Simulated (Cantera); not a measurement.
Charge: 1 mol C₂H₄, 0.047 mol O₂, 13 mol N₂, equilibrated at 327 °C and 0.100 bar.

Equilibrium computed with Cantera from the NASA thermochemical tables; the gas is ideal and each condensed phase is pure. Candidate condensed phases: C, C₆H₆, C₇H₈, C₈H₁₈, H₂O; 136 gas species. The numbers say what is thermodynamically allowed, not how fast it happens.

Base state: N₂ 0.897, H₂ 0.0612, CH₄ 0.0353, H₂O 0.00616, CO₂ 0.000140, NH₃ 5.96e-5, CO 4.94e-5 (mole fractions); condensed: C(graphite).

Problem. What changes in the equilibrium state with this change: pressure from 0.100 bar to 1 atm?

Solution. 
```json
[
 {"species": "N₂", "before": "0.897", "after": "0.914"},
 {"species": "CH₄", "before": "0.0353", "after": "0.0550"},
 {"species": "H₂", "before": "0.0612", "after": "0.0240"},
 {"species": "CO", "before": "4.94e-5", "after": "1.29e-5"},
 {"species": "NH₃", "before": "5.96e-5", "after": "0.000150"},
 {"species": "CO₂", "before": "0.000140", "after": "9.75e-5"},
 {"species": "C(graphite), mol", "before": "1.49", "after": "1.22"}
]
```
